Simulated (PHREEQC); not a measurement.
Part of a PHREEQC output (ion-association model, wateq4f.dat) (species under 1e-09 mol/kgw left out):

```
Initial solution 1.

-----------------------------Solution composition------------------------------

	Elements           Molality       Moles

	Cl                2.200e-04   2.200e-04
	Cu(2)             1.100e-04   1.100e-04
	Fe(2)             1.200e-01   1.200e-01
	S(6)              1.201e-01   1.201e-01

----------------------------Description of solution----------------------------

                                       pH  =   4.547      Charge balance
                                       pe  =   4.000
                        Activity of water  =   0.997
                 Ionic strength (mol/kgw)  =   2.394e-01
                       Mass of water (kg)  =   1.000e+00
                 Total alkalinity (eq/kg)  =  -1.340e-04
                       Temperature (°C)  =  37.00
                  Electrical balance (eq)  =   9.021e-16
 Percent error, 100*(Cat-|An|)/(Cat+|An|)  =   0.00
                               Iterations  =   8
                                  Total H  = 1.110126e+02
                                  Total O  = 5.598649e+01

----------------------------Distribution of species----------------------------

                                               Log       Log       Log    mole V
   Species          Molality    Activity  Molality  Activity     Gamma  cm³/mol

   H+              3.608e-05   2.841e-05    -4.443    -4.547    -0.104      0.00
   OH-             1.200e-09   8.248e-10    -8.921    -9.084    -0.163     (0)
   H2O             5.551e+01   9.969e-01     1.744    -0.001     0.000     18.14
Cl            2.200e-04
   Cl-             2.148e-04   1.489e-04    -3.668    -3.827    -0.159     (0)
   FeCl+           5.162e-06   3.731e-06    -5.287    -5.428    -0.141     (0)
   CuCl+           1.670e-08   1.169e-08    -7.777    -7.932    -0.155     (0)
Cu(2)         1.100e-04
   CuSO4           5.535e-05   5.848e-05    -4.257    -4.233     0.024     (0)
   Cu+2            5.463e-05   1.659e-05    -4.263    -4.780    -0.518     (0)
   CuCl+           1.670e-08   1.169e-08    -7.777    -7.932    -0.155     (0)
   CuOH+           8.313e-09   5.820e-09    -8.080    -8.235    -0.155     (0)
Fe(2)         1.200e-01
   FeSO4           6.017e-02   6.358e-02    -1.221    -1.197     0.024     (0)
   Fe+2            5.980e-02   1.816e-02    -1.223    -1.741    -0.518     (0)
   FeHSO4+         1.721e-05   1.265e-05    -4.764    -4.898    -0.134     (0)
   FeCl+           5.162e-06   3.731e-06    -5.287    -5.428    -0.141     (0)
   FeOH+           6.600e-07   4.771e-07    -6.180    -6.321    -0.141     (0)
S(6)          1.201e-01
   FeSO4           6.017e-02   6.358e-02    -1.221    -1.197     0.024     (0)
   SO4-2           5.974e-02   1.595e-02    -1.224    -1.797    -0.574     (0)
   HSO4-           8.138e-05   5.793e-05    -4.089    -4.237    -0.148     (0)
   CuSO4           5.535e-05   5.848e-05    -4.257    -4.233     0.024     (0)
   FeHSO4+         1.721e-05   1.265e-05    -4.764    -4.898    -0.134     (0)

------------------------------Saturation indices-------------------------------

  Phase               SI** log IAP   log K(310 K,   1 atm)

  Antlerite        -6.25      2.04    8.29  Cu3(OH)4SO4
  Atacamite        -6.56      0.25    6.81  Cu2(OH)3Cl
  Brochantite      -8.99      6.35   15.34  Cu4(OH)6SO4
  Chalcanthite     -3.99     -6.58   -2.60  CuSO4:5H2O
  Cu(OH)2          -3.90      4.31    8.21  Cu(OH)2
  CuOCuSO4        -12.79     -2.27   10.52  CuO:CuSO4
  CuSO4            -9.07     -6.58    2.50  CuSO4
  H2(g)           -17.09    -20.29   -3.20  H2
  H2O(g)           -1.21     -0.00    1.21  H2O
  Langite          -9.32      6.35   15.67  Cu4(OH)6SO4:H2O
  Melanothallite  -15.82    -12.43    3.38  CuCl2
  Melanterite      -1.47     -3.55   -2.08  FeSO4:7H2O
  O2(g)           -45.11    -48.07   -2.97  O2
  Tenorite         -2.88      4.31    7.19  CuO

**For a gas, SI = log10(fugacity). Fugacity = pressure * phi / 1 atm.
  For ideal gases, phi = 1.
```

Q: What share of the Fe does its main species hold, and what mean charge does dissolved Fe carry?

A: FeSO4 holds 50 % of the Fe; over all its species the charge per Fe is 1.00.

No solid was allowed to form. At this temperature some constants are extrapolated from 25 °C, and those without enthalpy data are left unchanged. Rows of some solids may be left out of the saturation table. The pe isn't typed and stays at its default of 4, so the indices of metals, sulfur and redox gases mean little. Solids whose constants lack an enthalpy keep their 25 °C log K in the table.
